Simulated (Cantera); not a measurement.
What does this Cantera script print?

```python
import numpy as np
import cantera as ct

gas_names = """
    C CCL CCL2 CCL3 CCL4 CH CHCL CHCL3 CH2 CH2CL2 CH3 CH3CL CH4 C2 C2CL2 C2CL4 C2CL6 C2H C2HCL
    C2H2,acetylene C2H2,vinylidene C2H3,vinyl C2H4 C2H5 C2H6 C3 C3H3,propargyl C3H4,allene C3H4,propyne
    C3H4,cyclo- C3H5,allyl C3H6,propylene C3H6,cyclo- C3H7,n-propyl C3H7,i-propyl C3H8 C4 C4H2
    C4H4,1,3-cyclo- C4H6,butadiene C4H6,2-butyne C4H6,cyclo- C4H8,1-butene C4H8,cis2-buten
    C4H8,tr2-butene C4H8,isobutene C4H8,cyclo- C4H9,n-butyl C4H9,i-butyl C4H9,s-butyl C4H9,t-butyl
    C4H10,isobutane C4H10,n-butane C5 C5H6,1,3cyclo- C5H8,cyclo- C5H10,1-pentene C5H10,cyclo-
    C5H11,pentyl C5H11,t-pentyl C5H12,n-pentane C5H12,i-pentane CH3C(CH3)2CH3 C6H2 C6H5,phenyl C6H6
    C6H10,cyclo- C6H12,1-hexene C6H12,cyclo- C6H13,n-hexyl C7H7,benzyl C7H8 C7H14,1-heptene
    C7H15,n-heptyl C7H16,n-heptane C8H8,styrene C8H10,ethylbenz C8H16,1-octene C8H17,n-octyl
    C8H18,isooctane C8H18,n-octane C9H19,n-nonyl C10H8,naphthale C10H21,n-decyl C12H9,o-bipheny
    C12H10,bipheny CL CL2 H HCL H2
""".split()
cond_names = """
    C(gr) C6H6(L) C7H8(L) C8H18(L),n-octa
""".split()


def load(file, names, dense=False):
    # The tables refer to 1 bar. Condensed volumes are neglected.
    table = {s.name: s for s in ct.Species.list_from_file(file)}
    out = []
    for n in names:
        d = dict(table[n].input_data)
        d["thermo"] = dict(d["thermo"], **{"reference-pressure": 1e5})
        if dense:
            d["equation-of-state"] = {"model": "constant-volume", "density": "1e6 g/cm^3"}
        out.append(ct.Species.from_dict(d))
    return out


gas = ct.Solution(thermo="ideal-gas", species=load("nasa_gas.yaml", gas_names))
cond = {s.name: ct.Solution(thermo="fixed-stoichiometry", species=[s], name=s.name)
        for s in load("nasa_condensed.yaml", cond_names, dense=True)}
atoms = {
    'CCl4': {'C': 1, 'CL': 4},
    'H2': {'H': 2},
}
top_T = {'C(gr)': 4500}  # K; cautious upper limits of use, not melting points


def equilibrate(T, P, feed):
    n = {}
    for name, mol in feed.items():
        for a, k in atoms[name].items():
            n[a] = n.get(a, 0.0) + k * mol
    gas.TPX = T, P, n
    mass = sum(n.values()) * gas.mean_molecular_weight
    gas.equilibrate("TP")
    valid = [c for c in cond.values() if c.min_temp <= T <= top_T.get(c.name, c.max_temp)]
    mix = ct.Mixture([(gas, mass / gas.mean_molecular_weight)] + [(c, 0.0) for c in valid])
    mix.T, mix.P = T, P
    mix.equilibrate("TP", solver="vcs", rtol=1e-11, max_steps=5000)
    return mix


results = []
feed = {'CCl4': 1, 'H2': 0.24}  # mol
P = 33  # Pa
for T in [1075, 1275, 1475, 1675, 1875, 2075, 2275, 2475, 2675, 2875, 3075]:
    mix = equilibrate(T, P, feed)
    results.append((T, P, feed, dict(zip(mix.species_names, mix.species_moles))))
    x = sorted(zip(gas.X, gas.species_names), reverse=True)
    print(f"T = {T:g} K  P = {P:g} Pa  gas = {mix.phase_moles(0):.4g} mol")
    print("   x: " + "  ".join(f"{s} {v:.3e}" for v, s in x if v > 0.001))
    print("   condensed (mol): " + ("  ".join(f"{mix.phase(i).name} {mix.phase_moles(i):.4g}"
          for i in range(1, mix.n_phases) if mix.phase_moles(i) > 1e-12) or "none"))
```

Result:

```
T = 1075 K  P = 33 Pa  gas = 2.3 mol
   x: CL2 7.391e-01  HCL 2.087e-01  CL 5.223e-02
   condensed (mol): C(gr) 1
T = 1275 K  P = 33 Pa  gas = 2.745 mol
   x: CL2 4.573e-01  CL 3.679e-01  HCL 1.749e-01
   condensed (mol): C(gr) 1
T = 1475 K  P = 33 Pa  gas = 3.69 mol
   x: CL 7.858e-01  HCL 1.301e-01  CL2 8.407e-02
   condensed (mol): C(gr) 1
T = 1675 K  P = 33 Pa  gas = 3.965 mol
   x: CL 8.701e-01  HCL 1.211e-01  CL2 8.842e-03
   condensed (mol): C(gr) 1
T = 1875 K  P = 33 Pa  gas = 3.995 mol
   x: CL 8.786e-01  HCL 1.200e-01  CL2 1.296e-03
   condensed (mol): C(gr) 1
T = 2075 K  P = 33 Pa  gas = 4.008 mol
   x: CL 8.802e-01  HCL 1.172e-01  H 2.113e-03
   condensed (mol): C(gr) 1
T = 2275 K  P = 33 Pa  gas = 4.077 mol
   x: CL 8.835e-01  HCL 9.755e-02  H 1.741e-02  H2 1.388e-03
   condensed (mol): C(gr) 0.9994
T = 2475 K  P = 33 Pa  gas = 4.269 mol
   x: CL 8.884e-01  H 5.929e-02  HCL 4.847e-02  H2 2.291e-03  C3 1.017e-03
   condensed (mol): C(gr) 0.984
T = 2675 K  P = 33 Pa  gas = 4.529 mol
   x: CL 8.692e-01  H 8.986e-02  C3 1.908e-02  HCL 1.387e-02  C 4.771e-03  C2 1.818e-03
   condensed (mol): C(gr) 0.6976
T = 2875 K  P = 33 Pa  gas = 4.896 mol
   x: CL 8.136e-01  H 9.400e-02  C3 5.271e-02  C 2.697e-02  C2 8.595e-03  HCL 3.283e-03
   condensed (mol): none
T = 3075 K  P = 33 Pa  gas = 5.088 mol
   x: CL 7.852e-01  H 9.318e-02  C 7.624e-02  C3 3.124e-02  C2 1.301e-02
   condensed (mol): none
```

Equilibrium computed with Cantera from the NASA thermochemical tables; the gas is ideal and each condensed phase is pure. The tables' values for CCl are old estimates; treat these amounts as uncertain.
